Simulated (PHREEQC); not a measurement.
Part of a PHREEQC output (ion-association model, phreeqc.dat) (species under 1e-09 mol/kgw left out):

```
Initial solution 1.

-----------------------------Solution composition------------------------------

	Elements           Molality       Moles

	N(-3)             1.900e-03   1.900e-03
	S(6)              9.500e-04   9.500e-04

----------------------------Description of solution----------------------------

                                       pH  =   6.099      Charge balance
                                       pe  =   4.000
    Specific Conductance (µS/cm,  20°C)  = 242
                        Density (g/cm³)  =   0.99828
                               Volume (L)  =   1.00185
                        Activity of water  =   1.000
                 Ionic strength (mol/kgw)  =   2.814e-03
                       Mass of water (kg)  =   1.000e+00
                 Total alkalinity (eq/kg)  =   9.211e-19
                       Temperature (°C)  =  20.00
                  Electrical balance (eq)  =   3.469e-18
 Percent error, 100*(Cat-|An|)/(Cat+|An|)  =   0.00
                               Iterations  =   5
                                  Total H  = 1.110200e+02
                                  Total O  = 5.551002e+01

----------------------------Distribution of species----------------------------

                                               Log       Log       Log    mole V
   Species          Molality    Activity  Molality  Activity     Gamma  cm³/mol

   H+              8.398e-07   7.961e-07    -6.076    -6.099    -0.023      0.00
   OH-             9.114e-09   8.598e-09    -8.040    -8.066    -0.025     -4.31
   H2O             5.551e+01   1.000e+00     1.744    -0.000     0.000     18.05
N(-3)         1.900e-03
   NH4+            1.881e-03   1.773e-03    -2.726    -2.751    -0.026     17.81
   NH4SO4-         1.796e-05   1.695e-05    -4.746    -4.771    -0.025     36.03
   NH3             8.854e-07   8.860e-07    -6.053    -6.053     0.000     24.19
S(6)          9.500e-04
   SO4-2           9.320e-04   7.423e-04    -3.031    -3.129    -0.099     13.87
   NH4SO4-         1.796e-05   1.695e-05    -4.746    -4.771    -0.025     36.03
   HSO4-           5.470e-08   5.163e-08    -7.262    -7.287    -0.025     39.93

------------------------------Saturation indices-------------------------------

  Phase               SI** log IAP   log K(293 K,   1 atm)

  H2(g)           -20.24    -23.33   -3.09  H2
  H2O(g)           -1.63     -0.00    1.63  H2O
  NH3(g)           -7.96     -6.05    1.90  NH3
  O2(g)           -44.51    -47.37   -2.85  O2

**For a gas, SI = log10(fugacity). Fugacity = pressure * phi / 1 atm.
  For ideal gases, phi = 1.
```

What share of the S does its main species hold, and what mean charge does dissolved S carry?

SO4-2 holds 98 % of the S; over all its species the charge per S is -1.98.

This is a speciation only: nothing precipitates in the calculation. Rows of some solids may be left out of the saturation table. The pe isn't typed and stays at its default of 4, so the indices of metals, sulfur and redox gases mean little.
